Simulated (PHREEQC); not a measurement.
PHREEQC input (ion-association model, phreeqc.dat):

```
PHASES
  Fix_H+
    H+ = H+
    -log_k 0
SOLUTION 1
  temp 25
  units mol/kgw
  pH 7 charge
  Cl 0.1
  Na 0.1
END
SELECTED_OUTPUT 1
  -reset false
  -pH true
  -pe true
  -ionic_strength true
  -water true
  -totals Ba Cl Na S S(-2) S(6)
  -molalities H+ Na+ Ba+2 Cl- SO4-2 OH- O2 HSO4- S-2 HS-
    H2S NaOH NaSO4- BaOH+ BaSO4
  -equilibrium_phases Barite
PRINT
  -reset false
USE solution 1
EQUILIBRIUM_PHASES 1
  Fix_H+ -3 HCl 10
    -force_equality true
  Barite 0 0.05
  O2(g) -0.68 10
END
# ... the last block is repeated for the other 20 points of pH, with NaOH or the acid as the point needs
```

Selected output (columns that matter, 12 of 21 rows; pH added in front):

```
pH	mu	Ba	Cl	Na	S	m_H+	m_Na+	m_Ba+2	m_Cl-	m_SO4-2	m_OH-	m_NaSO4-	m_BaOH+	Barite
3	0.10135	3.6358e-05	0.10121	0.1	3.6358e-05	0.0012124	0.099995	3.6287e-05	0.10121	2.9467e-05	1.3262e-11	5.4583e-06	5.6554e-16	0.049964
4	0.10025	3.5621e-05	0.10012	0.1	3.5621e-05	0.00012117	0.099994	3.555e-05	0.10012	2.9861e-05	1.3248e-10	5.551e-06	5.5561e-15	0.049964
5	0.10014	3.5546e-05	0.10001	0.1	3.5546e-05	1.2117e-05	0.099994	3.5476e-05	0.10001	2.9902e-05	1.3247e-09	5.5605e-06	5.5461e-14	0.049964
5.5	0.10014	3.5541e-05	0.1	0.1	3.5541e-05	3.8316e-06	0.099994	3.547e-05	0.1	2.9905e-05	4.189e-09	5.5613e-06	1.7536e-13	0.049964
6.5	0.10013	3.5538e-05	0.1	0.1	3.5538e-05	3.8316e-07	0.099994	3.5468e-05	0.1	2.9906e-05	4.1889e-08	5.5616e-06	1.7535e-12	0.049964
7.5	0.10013	3.5538e-05	0.1	0.1	3.5538e-05	3.8316e-08	0.099995	3.5468e-05	0.1	2.9906e-05	4.1889e-07	5.5616e-06	1.7535e-11	0.049964
8.5	0.10014	3.5539e-05	0.1	0.1	3.5539e-05	3.8316e-09	0.099999	3.5468e-05	0.1	2.9907e-05	4.189e-06	5.5618e-06	1.7535e-10	0.049964
9.5	0.10017	3.5545e-05	0.1	0.10004	3.5545e-05	3.8317e-10	0.10004	3.5473e-05	0.1	2.991e-05	4.1891e-05	5.564e-06	1.7535e-09	0.049964
10.5	0.10055	3.5604e-05	0.1	0.10042	3.5604e-05	3.8324e-11	0.10041	3.5516e-05	0.1	2.9949e-05	0.00041906	5.5852e-06	1.754e-08	0.049964
11	0.10146	3.5747e-05	0.1	0.10133	3.5747e-05	1.2125e-11	0.10132	3.5621e-05	0.1	3.004e-05	0.0013263	5.6362e-06	5.55e-08	0.049964
12	0.11355	3.7605e-05	0.1	0.11341	3.7605e-05	1.2193e-12	0.1134	3.6976e-05	0.1	3.1219e-05	0.01341	6.3163e-06	5.5945e-07	0.049962
13	0.2456	5.4654e-05	0.1	0.24543	5.4654e-05	1.2663e-13	0.24541	4.8594e-05	0.1	4.0878e-05	0.14542	1.3708e-05	5.9917e-06	0.049945
```

Complexes and solids missing from the database can't appear.
